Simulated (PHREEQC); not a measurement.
Part of a PHREEQC output (ion-association model, wateq4f.dat) (species under 1e-09 mol/kgw left out):

```
Initial solution 1.

-----------------------------Solution composition------------------------------

	Elements           Molality       Moles

	Cl                3.270e-02   3.270e-02
	F                 6.200e-05   6.200e-05
	Fe(3)             9.700e-03   9.700e-03
	Na                2.801e-01   2.801e-01
	Ni                1.800e-03   1.800e-03
	S(6)              1.400e-01   1.400e-01

----------------------------Description of solution----------------------------

                                       pH  =   3.279      Charge balance
                                       pe  =   4.000
                        Activity of water  =   0.993
                 Ionic strength (mol/kgw)  =   3.631e-01
                       Mass of water (kg)  =   1.000e+00
                 Total alkalinity (eq/kg)  =  -1.940e-02
                       Temperature (°C)  =  44.00
                  Electrical balance (eq)  =   1.582e-15
 Percent error, 100*(Cat-|An|)/(Cat+|An|)  =   0.00
                               Iterations  =  13
                                  Total H  = 1.110189e+02
                                  Total O  = 5.606945e+01

----------------------------Distribution of species----------------------------

                                               Log       Log       Log    mole V
   Species          Molality    Activity  Molality  Activity     Gamma  cm³/mol

   H+              6.833e-04   5.259e-04    -3.165    -3.279    -0.114      0.00
   H2O             5.551e+01   9.928e-01     1.744    -0.003     0.000     18.19
Cl            3.270e-02
   Cl-             3.264e-02   2.147e-02    -1.486    -1.668    -0.182     (0)
   FeCl+2          4.508e-05   1.040e-05    -4.346    -4.983    -0.637     (0)
   NiCl+           1.622e-05   1.172e-05    -4.790    -4.931    -0.141     (0)
   NiCl2           8.404e-07   9.137e-07    -6.076    -6.039     0.036     (0)
   FeCl2+          7.838e-07   5.664e-07    -6.106    -6.247    -0.141     (0)
   FeCl3           1.119e-09   1.216e-09    -8.951    -8.915     0.036     (0)
F             6.200e-05
   FeF+2           5.871e-05   1.355e-05    -4.231    -4.868    -0.637     (0)
   F-              1.100e-06   7.143e-07    -5.959    -6.146    -0.187     (0)
   HF              7.388e-07   8.033e-07    -6.131    -6.095     0.036     (0)
   FeF2+           6.875e-07   4.765e-07    -6.163    -6.322    -0.159     (0)
   NaF             6.685e-08   7.268e-08    -7.175    -7.139     0.036     (0)
   NiF+            4.286e-09   3.098e-09    -8.368    -8.509    -0.141     (0)
Fe(3)         9.700e-03
   FeSO4+          4.624e-03   3.205e-03    -2.335    -2.494    -0.159     (0)
   Fe(SO4)2-       2.248e-03   1.625e-03    -2.648    -2.789    -0.141     (0)
   FeOH+2          1.377e-03   3.178e-04    -2.861    -3.498    -0.637     (0)
   Fe(OH)2+        5.564e-04   3.911e-04    -3.255    -3.408    -0.153     (0)
   Fe2(OH)2+4      2.348e-04   1.299e-06    -3.629    -5.886    -2.257     (0)
   Fe+3            9.617e-05   9.108e-06    -4.017    -5.041    -1.024     (0)
   Fe3(OH)4+5      6.869e-05   2.042e-08    -4.163    -7.690    -3.527     (0)
   FeF+2           5.871e-05   1.355e-05    -4.231    -4.868    -0.637     (0)
   FeCl+2          4.508e-05   1.040e-05    -4.346    -4.983    -0.637     (0)
   FeHSO4+2        1.737e-05   4.737e-06    -4.760    -5.324    -0.564     (0)
   FeCl2+          7.838e-07   5.664e-07    -6.106    -6.247    -0.141     (0)
   FeF2+           6.875e-07   4.765e-07    -6.163    -6.322    -0.159     (0)
   Fe(OH)3         1.906e-07   2.072e-07    -6.720    -6.684     0.036     (0)
   FeCl3           1.119e-09   1.216e-09    -8.951    -8.915     0.036     (0)
Na            2.801e-01
   Na+             2.496e-01   1.768e-01    -0.603    -0.752    -0.150     (0)
   NaSO4-          3.051e-02   2.145e-02    -1.516    -1.669    -0.153     (0)
   NaF             6.685e-08   7.268e-08    -7.175    -7.139     0.036     (0)
Ni            1.800e-03
   NiSO4           9.822e-04   1.068e-03    -3.008    -2.971     0.036     (0)
   Ni+2            7.969e-04   2.173e-04    -3.099    -3.663    -0.564     (0)
   NiCl+           1.622e-05   1.172e-05    -4.790    -4.931    -0.141     (0)
   Ni(SO4)2-2      3.897e-06   1.063e-06    -5.409    -5.974    -0.564     (0)
   NiCl2           8.404e-07   9.137e-07    -6.076    -6.039     0.036     (0)
   NiF+            4.286e-09   3.098e-09    -8.368    -8.509    -0.141     (0)
S(6)          1.400e-01
   SO4-2           9.683e-02   2.161e-02    -1.014    -1.665    -0.651     (0)
   NaSO4-          3.051e-02   2.145e-02    -1.516    -1.669    -0.153     (0)
   FeSO4+          4.624e-03   3.205e-03    -2.335    -2.494    -0.159     (0)
   HSO4-           2.533e-03   1.722e-03    -2.596    -2.764    -0.168     (0)
   Fe(SO4)2-       2.248e-03   1.625e-03    -2.648    -2.789    -0.141     (0)
   NiSO4           9.822e-04   1.068e-03    -3.008    -2.971     0.036     (0)
   FeHSO4+2        1.737e-05   4.737e-06    -4.760    -5.324    -0.564     (0)
   Ni(SO4)2-2      3.897e-06   1.063e-06    -5.409    -5.974    -0.564     (0)

------------------------------Saturation indices-------------------------------

  Phase               SI** log IAP   log K(317 K,   1 atm)

  Bunsenite        -8.51      2.89   11.40  NiO
  Fe(OH)2.7Cl.3     6.34      3.30   -3.04  Fe(OH)2.7Cl0.3
  Fe(OH)3(a)       -0.10      4.79    4.89  Fe(OH)3
  Goethite          6.43      4.79   -1.64  FeOOH
  H2(g)           -14.56    -17.79   -3.23  H2
  H2O(g)           -1.05     -0.00    1.05  H2O
  Halite           -4.04     -2.42    1.62  NaCl
  Hematite         14.95      9.58   -5.36  Fe2O3
  Jarosite-Na       7.32      0.45   -6.87  NaFe3(SO4)2(OH)6
  JarositeH         5.73     -2.08   -7.81  (H3O)Fe3(SO4)2(OH)6
  Maghemite         3.20      9.58    6.39  Fe2O3
  Mirabilite       -2.92     -3.20   -0.28  Na2SO4:10H2O
  Morenosite       -3.12     -5.35   -2.23  NiSO4:7H2O
  Ni(OH)2          -9.25      2.89   12.14  Ni(OH)2
  Ni4(OH)6SO4     -28.66      3.34   32.00  Ni4(OH)6SO4
  O2(g)           -48.05    -51.05   -3.00  O2
  Retgersite       -3.36     -5.35   -1.99  NiSO4:6H2O
  Thenardite       -2.97     -3.17   -0.20  Na2SO4

**For a gas, SI = log10(fugacity). Fugacity = pressure * phi / 1 atm.
  For ideal gases, phi = 1.
```

What share of the Na does its main species hold, and what mean charge does dissolved Na carry?

Na+ holds 89 % of the Na; over all its species the charge per Na is 0.78.

Precipitation was switched off in this run. Examples of supersaturated solids here: Jarosite-Na, Hematite (slow to form). Others may be too. Away from 25 °C the constants follow the database's enthalpies or fits; those with neither stay at their 25 °C values. Fluoro complexes past AlF4- and FeF3 are missing from the database. Rows of some solids may be left out of the saturation table. The pe isn't typed and stays at its default of 4, so the indices of metals, sulfur and redox gases mean little. Solids whose constants lack an enthalpy keep their 25 °C log K in the table.
